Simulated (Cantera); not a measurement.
An isothermal, constant-pressure homogeneous reactor starts with 0.219 % C2H6, 0.229 % O2, 99.6 % N2, equivalence ratio 3.3, at 1550 K and 8.10 bar.

Model: GRI-Mech 3.0 (53 species, 325 reactions), integrated in Cantera.

One state of this run: x C2H6 = 1.24e-7; x O2 = 5.22e-10; x H2 = 0.00296; x CO = 0.00192; x C2H4 = 4.43e-6. x: mole fraction; the columns are a selection and need not sum to one.

Question: Which value of t (s) does it belong to?
(A) 0.347
(B) 0.000693
(C) 0.00240
(D) 4.16

Answer: A, 0.347
